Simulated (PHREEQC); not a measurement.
PHREEQC input (ion-association model, phreeqc.dat):

```
SOLUTION 1
  temp 64
  units mol/kgw
  pH 7 charge
  F 0.00315
END
```

Output (species under 1e-10 mol/kgw left out):

```
Initial solution 1.

-----------------------------Solution composition------------------------------

	Elements           Molality       Moles

	F                 3.150e-03   3.150e-03

----------------------------Description of solution----------------------------

                                       pH  =   3.071      Charge balance
                                       pe  =   4.000
    Specific Conductance (µS/cm,  64°C)  = 701
                        Density (g/cm³)  =   0.98112
                               Volume (L)  =   1.01931
                        Activity of water  =   1.000
                 Ionic strength (mol/kgw)  =   8.782e-04
                       Mass of water (kg)  =   1.000e+00
                 Total alkalinity (eq/kg)  =  -3.150e-03
                       Temperature (°C)  =  64.00
                  Electrical balance (eq)  =  -1.283e-12
 Percent error, 100*(Cat-|An|)/(Cat+|An|)  =  -0.00
                               Iterations  =   7
                                  Total H  = 1.110156e+02
                                  Total O  = 5.550622e+01

----------------------------Distribution of species----------------------------

                                               Log       Log       Log    mole V
   Species          Molality    Activity  Molality  Activity     Gamma  cm³/mol

   H+              8.782e-04   8.484e-04    -3.056    -3.071    -0.015      0.00
   OH-             1.459e-10   1.407e-10    -9.836    -9.852    -0.016     -4.06
   H2O             5.551e+01   9.999e-01     1.744    -0.000     0.000     18.36
F             3.150e-03
   HF              2.263e-03   2.264e-03    -2.645    -2.645     0.000     13.64
   F-              8.695e-04   8.385e-04    -3.061    -3.077    -0.016     -1.94
   HF2-            8.651e-06   8.344e-06    -5.063    -5.079    -0.016     22.56

------------------------------Saturation indices-------------------------------

  Phase               SI** log IAP   log K(337 K,   1 atm)

  H2(g)           -14.30    -17.44   -3.14  H2
  H2O(g)           -0.63     -0.00    0.63  H2O
  O2(g)           -43.29    -46.37   -3.08  O2

**For a gas, SI = log10(fugacity). Fugacity = pressure * phi / 1 atm.
  For ideal gases, phi = 1.
```

This is a speciation only: nothing precipitates in the calculation. Complexes and solids missing from the database can't appear. Constants without temperature data keep their 25 °C values here. Rows of some solids may be left out of the saturation table. The pe isn't typed and stays at its default of 4, so the indices of metals, sulfur and redox gases mean little. Solids whose constants lack an enthalpy keep their 25 °C log K in the table.
